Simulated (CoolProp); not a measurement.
A single-stage vapour-compression cycle with isopentane: evaporating at 259.15 K (dew point), condensing at 287.15 K (bubble point), superheat 5 K, subcooling 8 K, compressor efficiency 0.75, no pressure losses. Each further row changes one setting.

The numbers come from the reference Helmholtz-energy equation of state, Lemmon 2006 in CoolProp. It is a short technical equation, of lower accuracy than the large ones.

| case | cooling COP | pressure ratio | discharge temperature (K) | refrigerating effect (kJ/kg) | volumetric capacity (kJ/m³) |
|---|---|---|---|---|---|
| as stated | 6.66 | 3.37 | 297.8 | 338 | 204 |
| evaporating temperature 264.15 K | … | 2.65 | 296.3 | 345 | 260 |
| condensing temperature 282.15 K | … | 2.77 | … | 349 | 210 |
| subcooling 13 K | … | 3.37 | 297.8 | 349 | 210 |
| superheat 15 K | … | 3.37 | … | … | … |
| compressor efficiency 0.65 | 5.78 | 3.37 | 302.4 | 338 | 204 |

Problem. Complete the blanks.

Solution. 
- evaporating temperature 264.15 K, cooling COP: 8.41
- condensing temperature 282.15 K, cooling COP: 8.25
- condensing temperature 282.15 K, discharge temperature (K): 292.3
- subcooling 13 K, cooling COP: 6.88
- superheat 15 K, cooling COP: 6.71
- superheat 15 K, discharge temperature (K): 307.9
- superheat 15 K, refrigerating effect (kJ/kg): 353
- superheat 15 K, volumetric capacity (kJ/m³): 205
